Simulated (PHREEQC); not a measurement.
Solution (20 °C): 3.8 mmol/kgw CuSO4, 75 mmol/kgw HNO3 and 0.15 mmol/kgw FeCl3. Closed to the air; pH follows from the charge balance.

All values are PHREEQC results (ion-association model, phreeqc.dat), not measurements.

Each row changes one thing in this solution. No solid was allowed to form.

```
case                                              pH  HSO4- (mol/kgw)  SO4-2 (mol/kgw)  CuSO4 (mol/kgw)  Fe+3 (mol/kgw)  FeSO4+ (mol/kgw)  SI of Goethite (FeOOH)  SI of Hematite (Fe2O3)
----------------------------------------------  ----  ---------------  ---------------  ---------------  --------------  ----------------  ----------------------  ----------------------
as made                                         1.22          0.00261         0.000991         0.000118         6.54e-5           6.12e-5                   -0.42                   +1.14
FeCl3 from 0.00015 to 3e-05 mol/kgw             1.22          0.00266          0.00101         0.000120         1.30e-5           1.24e-5                   -1.12                       ?
diluted 5-fold with water                       1.88         0.000319         0.000405          2.17e-5         1.31e-5           1.31e-5                   +1.15                   +4.28
HNO3 replaced by Sr(NO3)2 at the same molality  3.83          8.51e-6          0.00174         0.000106         5.65e-6           4.58e-6                   +6.14                  +14.28
HNO3 from 0.075 to 0.15 mol/kgw                    ?          0.00300         0.000685          5.50e-5         8.60e-5           3.58e-5                   -1.31                       ?
0.06 mol/kgw SrBr2 added                        1.24          0.00184          0.00101          5.70e-5         9.18e-5           3.95e-5                   -0.44                   +1.12
```

### Question
Some entries are withheld; supply them.

### Answer

- FeCl3 from 0.00015 to 3e-05 mol/kgw, SI of Hematite (Fe2O3): -0.26
- HNO3 from 0.075 to 0.15 mol/kgw, pH: 0.93
- HNO3 from 0.075 to 0.15 mol/kgw, SI of Hematite (Fe2O3): -0.63

Some of these states are supersaturated (in Hematite (slow to form), Goethite (slow to form), Celestite, for instance).
